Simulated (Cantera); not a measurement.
Charge: 1 mol Ti, 0.1 mol NH3, 4.4 mol H2, at 1123.15 K and 0.390 bar.

Cantera equilibrium calculation (NASA polynomials, part measured and part estimated; ideal gas, pure solids and liquids). Candidate condensed phases: Ti, TiN; 10 gas species. Mutual solubility and eutectic melting of coexisting phases are not modelled. TiN: taken at fixed stoichiometry. Condensed phases not in the tables: Ti2N, N, O or C dissolved in the metal. The numbers say what is thermodynamically allowed, not how fast it happens.

Base state: H2 1.00 (mole fractions); condensed: Ti(α) + TiN(s).

Q: What changes in the equilibrium state with this change: temperature from 1123.15 K to 2073 K?

A: 
```tsv
species	before	after
H2	1.00	0.996
H	6.84e-8	0.00420
Ti	<1e-9	6.43e-5
Ti(α), mol	0.900	0
TiN(s), mol	0.100	0.1000
Ti(l), mol	0	0.900
```

Q: What changes in the equilibrium state with this change: Ti replaced by Cu?

A: 
| species | before | after |
|---|---|---|
| H2 | 1.00 | 0.989 |
| N2 | <1e-9 | 0.0109 |
| NH3 | <1e-9 | 1.12e-5 |
| Ti(α), mol | 0.900 | 0 |
| TiN(s), mol | 0.100 | 0 |
| Cu(s), mol | 0 | 1.00 |
Further candidate phases: Cu.
